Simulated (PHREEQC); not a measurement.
A made-up water analysis in mg/kgw, 25 °C, pH 7.76, pe 2.4:

| constituent | mg/kgw |
|---|---|
| Na | 3850 |
| K | 78.3 |
| Ca | 470 |
| Mg | 193 |
| Cl | 4370 |
| S(6) as SO4 | 3720 |
| Alkalinity as HCO3 | 10.2 |
| Ba | 2.75 |
| Si as SiO2 | 90.1 |
| Sr | 215 |
| F | 5.7 |

Cl is adjusted to close the charge balance.
Valence states are taken as typed.

The numbers come from PHREEQC with the ion-association model, wateq4f.dat.

Problem. Give the saturation index SI = log(IAP/K) of Barite (BaSO4), Nahcolite (NaHCO3), before anything precipitates. Which could form?

Solution. Barite +2.28; Nahcolite -4.41. Supersaturated: Barite. (pH 7.76.)

SiF6-2 is the database's only silicon fluoride.
